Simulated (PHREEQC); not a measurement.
PHREEQC input (ion-association model, phreeqc.dat):

```
SOLUTION 1
  temp 20
  units mmol/kgw
  pH 7 charge
  N(5) 58
  Pb 29
  Cl 18.4
  Ca 1.7
  S(6) 1.6
  Na 3.2
END
```

Output (species under 1e-12 mol/kgw left out):

```
Initial solution 1.

-----------------------------Solution composition------------------------------

	Elements           Molality       Moles

	Ca                1.700e-03   1.700e-03
	Cl                1.840e-02   1.840e-02
	N(5)              5.800e-02   5.800e-02
	Na                3.200e-03   3.200e-03
	Pb                2.900e-02   2.900e-02
	S(6)              1.600e-03   1.600e-03

----------------------------Description of solution----------------------------

                                       pH  =   1.912      Charge balance
                                       pe  =   4.000
    Specific Conductance (µS/cm,  20°C)  = 9475
                        Density (g/cm³)  =   1.00721
                               Volume (L)  =   1.00333
                        Activity of water  =   0.998
                 Ionic strength (mol/kgw)  =   8.947e-02
                       Mass of water (kg)  =   1.000e+00
                 Total alkalinity (eq/kg)  =  -1.500e-02
                       Temperature (°C)  =  20.00
                  Electrical balance (eq)  =   2.828e-12
 Percent error, 100*(Cat-|An|)/(Cat+|An|)  =   0.00
                               Iterations  =   9
                                  Total H  = 1.110274e+02
                                  Total O  = 5.568662e+01

----------------------------Distribution of species----------------------------

                                               Log       Log       Log    mole V
   Species          Molality    Activity  Molality  Activity     Gamma  cm³/mol

   H+              1.473e-02   1.224e-02    -1.832    -1.912    -0.080      0.00
   H2O             5.551e+01   9.980e-01     1.744    -0.001     0.000     18.05
Ca            1.700e-03
   Ca+2            1.675e-03   6.804e-04    -2.776    -3.167    -0.391    -17.56
   CaSO4           2.245e-05   2.292e-05    -4.649    -4.640     0.009      7.30
   CaHSO4+         2.182e-06   1.722e-06    -5.661    -5.764    -0.103     (0)
Cl            1.840e-02
   Cl-             1.459e-02   1.132e-02    -1.836    -1.946    -0.110     18.15
   PbCl+           3.696e-03   2.917e-03    -2.432    -2.535    -0.103      7.90
   PbCl2           5.639e-05   5.756e-05    -4.249    -4.240     0.009     34.54
   PbCl3-          6.358e-07   5.017e-07    -6.197    -6.300    -0.103     65.54
   PbCl4-2         6.744e-09   2.615e-09    -8.171    -8.583    -0.411    101.44
N(5)          5.800e-02
   NO3-            5.248e-02   4.010e-02    -1.280    -1.397    -0.117     29.23
   PbNO3+          5.517e-03   4.353e-03    -2.258    -2.361    -0.103     (0)
Na            3.200e-03
   Na+             3.197e-03   2.535e-03    -2.495    -2.596    -0.101     -1.39
   NaSO4-          3.041e-06   2.421e-06    -5.517    -5.616    -0.099     16.24
Pb            2.900e-02
   Pb+2            1.893e-02   7.340e-03    -1.723    -2.134    -0.411    -14.85
   PbNO3+          5.517e-03   4.353e-03    -2.258    -2.361    -0.103     (0)
   PbCl+           3.696e-03   2.917e-03    -2.432    -2.535    -0.103      7.90
   PbSO4           7.957e-04   8.123e-04    -3.099    -3.090     0.009     (0)
   PbCl2           5.639e-05   5.756e-05    -4.249    -4.240     0.009     34.54
   Pb(SO4)2-2      2.164e-06   8.390e-07    -5.665    -6.076    -0.411     (0)
   PbCl3-          6.358e-07   5.017e-07    -6.197    -6.300    -0.103     65.54
   Pb2OH+3         1.616e-08   1.917e-09    -7.791    -8.717    -0.926     (0)
   PbOH+           1.479e-08   1.167e-08    -7.830    -7.933    -0.103     (0)
   PbCl4-2         6.744e-09   2.615e-09    -8.171    -8.583    -0.411    101.44
S(6)          1.600e-03
   PbSO4           7.957e-04   8.123e-04    -3.099    -3.090     0.009     (0)
   SO4-2           5.055e-04   1.968e-04    -3.296    -3.706    -0.410     14.76
   HSO4-           2.668e-04   2.105e-04    -3.574    -3.677    -0.103     40.14
   CaSO4           2.245e-05   2.292e-05    -4.649    -4.640     0.009      7.30
   NaSO4-          3.041e-06   2.421e-06    -5.517    -5.616    -0.099     16.24
   CaHSO4+         2.182e-06   1.722e-06    -5.661    -5.764    -0.103     (0)
   Pb(SO4)2-2      2.164e-06   8.390e-07    -5.665    -6.076    -0.411     (0)

------------------------------Saturation indices-------------------------------

  Phase               SI** log IAP   log K(293 K,   1 atm)

  Anglesite         1.98     -5.84   -7.82  PbSO4
  Gypsum           -2.29     -6.87   -4.58  CaSO4:2H2O
  H2(g)           -11.86    -14.95   -3.09  H2
  H2O(g)           -1.63     -0.00    1.63  H2O
  Halite           -6.11     -4.54    1.57  NaCl
  O2(g)           -61.26    -64.12   -2.85  O2
  Pb(OH)2          -6.64      1.69    8.32  Pb(OH)2

**For a gas, SI = log10(fugacity). Fugacity = pressure * phi / 1 atm.
  For ideal gases, phi = 1.
```

This is a speciation only: nothing precipitates in the calculation. The solution is supersaturated, for example in Anglesite, so a real one may precipitate; this is no full list. Rows of some solids may be left out of the saturation table. The pe isn't typed and stays at its default of 4, so the indices of metals, sulfur and redox gases mean little. The printed conductance leaves out ions that have no diffusion coefficient in the database.
